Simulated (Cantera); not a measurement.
Reactions in the system Cl-H-N-Ti

Cantera with NASA thermochemical tables; ideal gases at 1 bar, condensed phases pure. Values are per mole of reaction as written; species without (g) are pure solids or liquids, kept so even where they would boil at 1 bar.

TiCl3 + NH4Cl = H(g) + TiCl4 + NH3(g)

| T (K) | ΔH° (kJ) | ΔS° (J/K) | ΔG° (kJ) | log10 K |
|---|---|---|---|---|
| 350 | 404.9 | 327.4 | 290.3 | -43.33 |
| 375 | 405.1 | 328.1 | 282.1 | -39.30 |
| 400 | 405.3 | 328.4 | 273.9 | -35.77 |
| 425 | 405.3 | 328.5 | 265.7 | -32.66 |
| 450 | 405.3 | 328.4 | 257.5 | -29.89 |
| 475 | 401.7 | 320.5 | 249.4 | -27.43 |
| 500 | 402.2 | 321.6 | 241.4 | -25.22 |
| 525 | 402.6 | 322.4 | 233.3 | -23.22 |
| 550 | 403.0 | 323.1 | 225.3 | -21.39 |

3 NH4Cl + Ti = 3 N(g) + TiCl3(g) + 6 H2(g)

| T (K) | ΔH° (kJ) | ΔS° (J/K) | ΔG° (kJ) | log10 K |
|---|---|---|---|---|
| 350 | 1823.0 | 1247.3 | 1386.5 | -206.92 |
| 375 | 1823.0 | 1247.1 | 1355.3 | -188.78 |
| 400 | 1822.6 | 1246.3 | 1324.1 | -172.91 |
| 425 | 1822.0 | 1244.8 | 1293.0 | -158.91 |
| 450 | 1821.1 | 1242.8 | 1261.9 | -146.47 |
| 475 | 1809.5 | 1217.3 | 1231.3 | -135.40 |
| 500 | 1810.1 | 1218.5 | 1200.8 | -125.45 |
| 525 | 1810.5 | 1219.4 | 1170.3 | -116.44 |
| 550 | 1810.7 | 1219.8 | 1139.9 | -108.25 |
